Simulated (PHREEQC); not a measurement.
Part of a PHREEQC output (ion-association model, phreeqc.dat) (species under 1e-09 mol/kgw left out):

```
Initial solution 1.

-----------------------------Solution composition------------------------------

	Elements           Molality       Moles

	Br                4.300e-05   4.300e-05
	N(-3)             4.043e-03   4.043e-03
	S(6)              2.000e-03   2.000e-03

----------------------------Description of solution----------------------------

                                       pH  =   5.495      Charge balance
                                       pe  =   4.000
    Specific Conductance (µS/cm,  55°C)  = 985
                        Density (g/cm³)  =   0.98585
                               Volume (L)  =   1.01463
                        Activity of water  =   1.000
                 Ionic strength (mol/kgw)  =   5.901e-03
                       Mass of water (kg)  =   1.000e+00
                 Total alkalinity (eq/kg)  =   1.508e-14
                       Temperature (°C)  =  55.00
                  Electrical balance (eq)  =   5.404e-14
 Percent error, 100*(Cat-|An|)/(Cat+|An|)  =   0.00
                               Iterations  =   6
                                  Total H  = 1.110286e+02
                                  Total O  = 5.551422e+01

----------------------------Distribution of species----------------------------

                                               Log       Log       Log    mole V
   Species          Molality    Activity  Molality  Activity     Gamma  cm³/mol

   H+              3.456e-06   3.198e-06    -5.461    -5.495    -0.034      0.00
   OH-             2.498e-08   2.288e-08    -7.602    -7.640    -0.038     -3.80
   H2O             5.551e+01   9.999e-01     1.744    -0.000     0.000     18.28
Br            4.300e-05
   Br-             4.300e-05   3.935e-05    -4.367    -4.405    -0.039     25.16
N(-3)         4.043e-03
   NH4+            3.969e-03   3.628e-03    -2.401    -2.440    -0.039     18.32
   NH4SO4-         7.002e-05   6.421e-05    -4.155    -4.192    -0.038     43.96
   NH3             4.392e-06   4.398e-06    -5.357    -5.357     0.001     24.85
S(6)          2.000e-03
   SO4-2           1.929e-03   1.374e-03    -2.715    -2.862    -0.147     16.29
   NH4SO4-         7.002e-05   6.421e-05    -4.155    -4.192    -0.038     43.96
   HSO4-           9.611e-07   8.814e-07    -6.017    -6.055    -0.038     41.39

------------------------------Saturation indices-------------------------------

  Phase               SI** log IAP   log K(328 K,   1 atm)

  H2(g)           -19.12    -22.26   -3.14  H2
  H2O(g)           -0.81     -0.00    0.81  H2O
  NH3(g)           -6.60     -5.36    1.24  NH3
  O2(g)           -36.02    -39.07   -3.05  O2

**For a gas, SI = log10(fugacity). Fugacity = pressure * phi / 1 atm.
  For ideal gases, phi = 1.
```

Q: What share of the S does its main species hold, and what mean charge does dissolved S carry?

A: SO4-2 holds 96 % of the S; over all its species the charge per S is -1.96.

No solid was allowed to form. At this temperature some constants are extrapolated from 25 °C, and those without enthalpy data are left unchanged. Rows of some solids may be left out of the saturation table. The pe isn't typed and stays at its default of 4, so the indices of metals, sulfur and redox gases mean little. Solids whose constants lack an enthalpy keep their 25 °C log K in the table.
